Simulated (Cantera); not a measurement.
Input: 1 mol PbO, 0.077 mol CO, 5 mol N2, held at 1600 K and 1 atm.

Cantera equilibrium calculation (NASA polynomials, part measured and part estimated; ideal gas, pure solids and liquids). Candidate condensed phases: C, Pb, PbO, PbO2, Pb3O4; 27 gas species. Gases not in the tables: (PbO)n polymers. Kinetics and transport are ignored.

Base state: N2 0.941, PbO 0.0285, Pb 0.0152, CO2 0.0145, O2 0.000304, NO 8.05e-5, CO 1.64e-5 (mole fractions); condensed: PbO(l).

Problem. What changes in the equilibrium state with this change: 0.056 mol CH4 added?

Solution. 
```tsv
species	before	after
N2	0.941	0.876
Pb	0.0152	0.0526
PbO	0.0285	0.0285
H2O	0	0.0196
CO2	0.0145	0.0232
H2	0	2.57e-5
O2	0.000304	2.53e-5
PbO(l), mol	0.768	0.536
```
Further candidate phases: C6H6, C7H8, C8H18, H2O.
